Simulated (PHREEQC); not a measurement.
Dissolve 0.065 mol NH4HF2, 0.0078 mol (NH4)2SiF6, 0.0011 mol H3PO4 and 0.038 mol H2SO4 per kg of water at 20 °C. It is in equilibrium with CO2 at log p = -3.4 (atm). Otherwise closed; pH follows from the charge balance.

All values are PHREEQC results (ion-association model, wateq4f.dat), not measurements.

Precipitation was switched off in this run.

Problem. Order these F species by the share of F that they hold, largest first: SiF6-2, HF2-, F-, H2F2, HF.

Solution. HF (44 %), SiF6-2 (26 %), H2F2 (22 %), F- (4.3 %), HF2- (2.6 %)

Problem. Order these S species by the share of S that they hold, largest first: NH4SO4-, HSO4-, SO4-2.

Solution. SO4-2 (57 %), HSO4- (24 %), NH4SO4- (19 %)

The pH is 1.99 and the ionic strength 0.115 mol/kgw. Species that the database lacks are ignored. wateq4f.dat counts part of the HF as a dimer, H2F2, which phreeqc.dat doesn't know; its constant is uncertain. H3PO4, which wateq4f.dat lacks, is added to it with the constant of phreeqc.dat. SiF6-2 is the database's only silicon fluoride.
